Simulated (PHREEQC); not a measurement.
0.019 mol of Pyrite (FeS2) reacts with 1 kg of water holding 0.72 mmol/kgw NaHCO3 at 25 °C by the database's rate law, with log area 0.9 (m² per mol), exponents 0.67, 0.5 (O2) and -0.11 (H+). O2 is buffered at 0.21 atm. No CO2 enters from the air. Solids allowed: Hematite. Others were left out.

Base run: PHREEQC, ion-association model, phreeqc.dat. Each further column changes one thing. The table gives pH.

```
time (s)  base  surface area ten times larger
--------  ----  -----------------------------
500000    6.76                           3.39
1000000   6.33                           3.00
2000000   5.41                           2.69
2500000   4.38                           2.60
3000000   3.92                           2.53
4000000   3.57                           2.42
4500000   3.47                           2.38
5500000   3.33                           2.30
6000000   3.27                           2.27
6500000   3.22                           2.25
7500000   3.14                           2.20
8000000   3.11                           2.17
```
